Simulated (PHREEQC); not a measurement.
Part of a PHREEQC output (ion-association model, phreeqc.dat) (species under 1e-09 mol/kgw left out):

```
Initial solution 1.

-----------------------------Solution composition------------------------------

	Elements           Molality       Moles

	F                 3.940e-01   3.940e-01
	N(-3)             1.400e-01   1.400e-01
	S(6)              1.000e-03   1.000e-03
	Si                1.900e-02   1.900e-02

----------------------------Description of solution----------------------------

                                       pH  =   2.498      Charge balance
                                       pe  =   4.000
    Specific Conductance (µS/cm,  10°C)  = 9023
                        Density (g/cm³)  =   1.02755
                               Volume (L)  =   0.98372
                        Activity of water  =   0.993
                 Ionic strength (mol/kgw)  =   1.632e-01
                       Mass of water (kg)  =   1.000e+00
                 Total alkalinity (eq/kg)  =  -2.560e-01
                       Temperature (°C)  =  10.00
                           Pressure (atm)  = 500.00
                  Electrical balance (eq)  =   4.532e-13
 Percent error, 100*(Cat-|An|)/(Cat+|An|)  =   0.00
                               Iterations  =  12
                                  Total H  = 1.117524e+02
                                  Total O  = 5.551022e+01

----------------------------Distribution of species----------------------------

                                               Log       Log       Log    mole V
   Species          Molality    Activity  Molality  Activity     Gamma  cm³/mol

   H+              3.907e-03   3.176e-03    -2.408    -2.498    -0.090      0.00
   H2O             5.551e+01   9.930e-01     1.744    -0.003     0.000     17.62
F             3.940e-01
   HF              1.464e-01   1.520e-01    -0.834    -0.818     0.016     12.79
   F-              7.431e-02   5.451e-02    -1.129    -1.264    -0.135      0.03
   HF2-            2.963e-02   2.267e-02    -1.528    -1.645    -0.116     21.79
   SiF6-2          1.900e-02   6.374e-03    -1.721    -2.196    -0.474     41.11
N(-3)         1.400e-01
   NH4+            1.397e-01   9.935e-02    -0.855    -1.003    -0.148     18.55
   NH4SO4-         3.243e-04   2.481e-04    -3.489    -3.605    -0.116     32.91
   NH3             4.942e-09   5.131e-09    -8.306    -8.290     0.016     24.49
S(6)          1.000e-03
   SO4-2           6.414e-04   2.120e-04    -3.193    -3.674    -0.481     10.20
   NH4SO4-         3.243e-04   2.481e-04    -3.489    -3.605    -0.116     32.91
   HSO4-           3.429e-05   2.624e-05    -4.465    -4.581    -0.116     38.53
Si            1.900e-02
   SiF6-2          1.900e-02   6.374e-03    -1.721    -2.196    -0.474     41.11

------------------------------Saturation indices-------------------------------

  Phase               SI** log IAP   log K(283 K, 500 atm)

  Chalcedony      -11.21    -14.91   -3.70  SiO2
  H2(g)           -13.02    -16.34   -3.32  H2
  H2O(g)           -1.75     -0.00    1.75  H2O
  NH3(g)          -10.19     -8.29    1.90  NH3
  O2(g)           -62.23    -65.27   -3.03  O2
  Quartz          -10.73    -14.91   -4.18  SiO2
  SiO2(a)         -11.89    -14.91   -3.02  SiO2

**For a gas, SI = log10(fugacity). Fugacity = pressure * phi / 1 atm.
  For ideal gases, phi = 1.
```

Q: What share of the F does its main species hold, and what mean charge does dissolved F carry?

A: HF holds 37 % of the F; over all its species the charge per F is -0.36.

Precipitation was switched off in this run. Under pressure, the constants of complexes without a molar volume in the database are unreliable. At this temperature some constants are extrapolated from 25 °C, and those without enthalpy data are left unchanged. SiF6-2 is the database's only silicon fluoride. Rows of some solids may be left out of the saturation table. The pe isn't typed and stays at its default of 4, so the indices of metals, sulfur and redox gases mean little. The printed conductance leaves out ions that have no diffusion coefficient in the database. Solids whose constants lack an enthalpy keep their 25 °C log K in the table. Solids without a molar volume get a wrong pressure term in the table.
